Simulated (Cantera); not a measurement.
Feed: 1 mol C, 0.053 mol NH3, 0.38 mol H2, equilibrated at 2600 K and 0.000750 bar.

These are equilibrium values from Cantera (NASA tables, ideal gas, pure condensed phases), not measurements of a reactor. Candidate condensed phases: C, C6H6, C7H8, C8H18; 92 gas species. Kinetics and transport are ignored.

Base state: H 0.701, H2 0.250, N2 0.0300, HCN 0.00780, C2H2 (acetylene) 0.00405, C3 0.00295, CN 0.00145, HNC 0.00102 (mole fractions); condensed: C(graphite).

### Question
What changes in the equilibrium state with this change: C replaced by acetone?

### Answer
| species | before | after |
|---|---|---|
| H | 0.701 | 0.632 |
| H2 | 0.250 | 0.203 |
| CO | 0 | 0.151 |
| N2 | 0.0300 | 0.00262 |
| HNC | 0.00102 | 0.000272 |
| HCN | 0.00780 | 0.00208 |
| CN | 0.00145 | 0.000428 |
| C(graphite), mol | 0.977 | 1.86 |
The feed counts by its element totals alone. Further candidate phases: H2O.

### Question
What changes in the equilibrium state with this change: temperature from 2600 K to 650 K?

### Answer
```csv
species,before,after
H2,0.250,0.928
N2,0.0300,0.0554
CH4,6.02e-9,0.0168
H,0.701,<1e-9
HCN,0.00780,<1e-9
C2H2 (acetylene),0.00405,<1e-9
C3,0.00295,<1e-9
CN,0.00145,<1e-9
"C(graphite), mol",0.977,0.992
```
